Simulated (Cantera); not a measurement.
A Cantera script and what it prints.

```python
import numpy as np
import cantera as ct

gas_names = """
    O2 CO
""".split()
cond_names = """
    Ti(b) TiC(s) TiO(b) TiO2(ru) Ti2O3(b) Ti3O5(b) Ti4O7(s)
""".split()


# ... load() reads the species with a 1 bar reference pressure and builds the phases ...
species = {s.name: s for s in load("nasa_gas.yaml", gas_names) + load("nasa_condensed.yaml", cond_names)}
T = 1450
g = {n: (s.thermo.h(T) - T * s.thermo.s(T)) / (ct.gas_constant * T * np.log(10)) for n, s in species.items()}
valid = cond_names  # the entries whose range holds T


def stable(la, lb):
    # potentials (over RT ln 10) of the two non-metals from log10 p(O2) and log10 p(CO) in bar
    mu = {}
    mu["O"] = (g["O2"] + la) / 2
    mu["C"] = (g["CO"] + lb - 1 * mu["O"]) / 1
    cost = {}
    for n in valid:
        c = species[n].composition
        cost[n] = (g[n] - sum(c.get(e, 0) * m for e, m in mu.items())) / c["Ti"]
    return min(cost, key=cost.get)


results = []
for lb in [1, -1.1, -3.2, -5.4, -7.5, -9.6, -11.8, -13.9, -16]:
    row = [stable(la, lb) for la in [-31, -29.6, -28.2, -26.8, -25.4, -24, -22.5, -21.1, -19.7, -18.3, -16.9, -15.5, -14.1, -12.7, -11.3, -9.9, -8.5, -7, -5.6, -4.2, -2.8, -1.4, 0]]
    results.append(row)
    print(f"{lb:6.1f}  " + " ".join(f"{valid.index(n):x}" for n in row))
print("key: " + ", ".join(f"{i:x} {n}" for i, n in enumerate(valid)))
```

It prints:

```
   1.0  1 1 1 1 1 1 1 1 1 1 6 3 3 3 3 3 3 3 3 3 3 3 3
  -1.1  1 1 1 1 1 1 1 1 1 5 6 3 3 3 3 3 3 3 3 3 3 3 3
  -3.2  1 1 1 1 1 1 1 1 4 5 6 3 3 3 3 3 3 3 3 3 3 3 3
  -5.4  1 1 1 1 1 1 4 4 4 5 6 3 3 3 3 3 3 3 3 3 3 3 3
  -7.5  1 1 1 1 1 2 4 4 4 5 6 3 3 3 3 3 3 3 3 3 3 3 3
  -9.6  1 1 1 2 2 2 4 4 4 5 6 3 3 3 3 3 3 3 3 3 3 3 3
 -11.8  1 1 2 2 2 2 4 4 4 5 6 3 3 3 3 3 3 3 3 3 3 3 3
 -13.9  0 0 2 2 2 2 4 4 4 5 6 3 3 3 3 3 3 3 3 3 3 3 3
 -16.0  0 0 2 2 2 2 4 4 4 5 6 3 3 3 3 3 3 3 3 3 3 3 3
key: 0 Ti(b), 1 TiC(s), 2 TiO(b), 3 TiO2(ru), 4 Ti2O3(b), 5 Ti3O5(b), 6 Ti4O7(s)
```

Standard-state values (1 bar) from the NASA 1993 polynomials, evaluated with Cantera. TiC, TiO: taken at fixed stoichiometry. Not in the tables: Magnéli phases beyond Ti4O7, TiC-TiO solid solutions. Part of the grid cannot be reached: there another gas would pass 10 bar, or a non-metal would condense.
